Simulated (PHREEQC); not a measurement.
PHREEQC input (ion-association model, phreeqc.dat):

```
SOLUTION 1
  temp 25
  units mol/kgw
  pH 7 charge
  N(5) 0.221
  Al 0.046
  S(6) 5e-05
  Cu(2) 5e-05
END
```

Output (species under 1e-10 mol/kgw left out):

```
Initial solution 1.

-----------------------------Solution composition------------------------------

	Elements           Molality       Moles

	Al                4.600e-02   4.600e-02
	Cu(2)             5.000e-05   5.000e-05
	N(5)              2.210e-01   2.210e-01
	S(6)              5.000e-05   5.000e-05

----------------------------Description of solution----------------------------

                                       pH  =   1.191      Charge balance
                                       pe  =   4.000
    Specific Conductance (µS/cm,  25°C)  = 36766
                        Density (g/cm³)  =   1.00724
                               Volume (L)  =   1.00774
                        Activity of water  =   0.994
                 Ionic strength (mol/kgw)  =   3.590e-01
                       Mass of water (kg)  =   1.000e+00
                 Total alkalinity (eq/kg)  =  -8.300e-02
                       Temperature (°C)  =  25.00
                  Electrical balance (eq)  =   1.823e-15
 Percent error, 100*(Cat-|An|)/(Cat+|An|)  =   0.00
                               Iterations  =  12
                                  Total H  = 1.110954e+02
                                  Total O  = 5.616942e+01

----------------------------Distribution of species----------------------------

                                               Log       Log       Log    mole V
   Species          Molality    Activity  Molality  Activity     Gamma  cm³/mol

   H+              8.299e-02   6.438e-02    -1.081    -1.191    -0.110      0.00
   H2O             5.551e+01   9.940e-01     1.744    -0.003     0.000     18.07
Al            4.600e-02
   Al+3            4.597e-02   4.678e-03    -1.338    -2.330    -0.992    -40.56
   AlSO4+          3.103e-05   2.137e-05    -4.508    -4.670    -0.162     (0)
   AlOH+2          2.808e-06   7.174e-07    -5.552    -6.144    -0.593    -26.78
   AlHSO4+2        4.275e-07   1.220e-07    -6.369    -6.914    -0.545     (0)
   Al(SO4)2-       1.417e-09   9.758e-10    -8.849    -9.011    -0.162     (0)
   Al(OH)2+        1.221e-10   8.682e-11    -9.913   -10.061    -0.148     (0)
Cu(2)         5.000e-05
   Cu+2            5.000e-05   1.376e-05    -4.301    -4.862    -0.560    -25.56
   CuSO4           3.734e-09   4.056e-09    -8.428    -8.392     0.036     13.09
N(5)          2.210e-01
   NO3-            2.210e-01   1.420e-01    -0.656    -0.848    -0.192     30.06
S(6)          5.000e-05
   AlSO4+          3.103e-05   2.137e-05    -4.508    -4.670    -0.162     (0)
   HSO4-           1.237e-05   9.041e-06    -4.908    -5.044    -0.136     40.78
   SO4-2           6.167e-06   1.444e-06    -5.210    -5.840    -0.630     16.65
   AlHSO4+2        4.275e-07   1.220e-07    -6.369    -6.914    -0.545     (0)
   CuSO4           3.734e-09   4.056e-09    -8.428    -8.392     0.036     13.09
   Al(SO4)2-       1.417e-09   9.758e-10    -8.849    -9.011    -0.162     (0)

------------------------------Saturation indices-------------------------------

  Phase               SI** log IAP   log K(298 K,   1 atm)

  Al(OH)3(a)       -9.56      1.24   10.80  Al(OH)3
  Gibbsite         -6.87      1.24    8.11  Al(OH)3
  H2(g)           -10.43    -13.53   -3.10  H2
  H2O(g)           -1.51     -0.00    1.50  H2O
  O2(g)           -62.43    -65.32   -2.89  O2

**For a gas, SI = log10(fugacity). Fugacity = pressure * phi / 1 atm.
  For ideal gases, phi = 1.
```

Precipitation was switched off in this run. Rows of some solids may be left out of the saturation table. The pe isn't typed and stays at its default of 4, so the indices of metals, sulfur and redox gases mean little.
